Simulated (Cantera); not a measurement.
Feed: 1 mol CHF₃, 0.027 mol HCl, 0.071 mol H₂, 0.075 mol F₂, held at 2452 °C and 1.30e-5 bar.

Cantera equilibrium calculation (NASA polynomials, part measured and part estimated; ideal gas, pure solids and liquids). Candidate condensed phases: C, C₆H₆, C₇H₈, C₈H₁₈; 118 gas species. The numbers say what is thermodynamically allowed, not how fast it happens.

Base state: F 0.597, H 0.167, HF 0.0933, C 0.0749, C₃ 0.0380, CF 0.0126, C₂ 0.0107, Cl 0.00602 (mole fractions); condensed: gas only.

**Question.** What changes in the equilibrium state with this change: pressure from 1.30e-5 bar to 4.80e-5 bar?

**Answer.** 
```
species   before     after
-------  -------  --------
F          0.597     0.574
HF        0.0933     0.195
H          0.167    0.0984
C         0.0749    0.0361
CF        0.0126    0.0215
C₃        0.0380    0.0580
C₂        0.0107   0.00913
CF₂      4.25e-5  0.000258
C₅       3.27e-5  0.000158
C₄       1.86e-5   5.06e-5
```
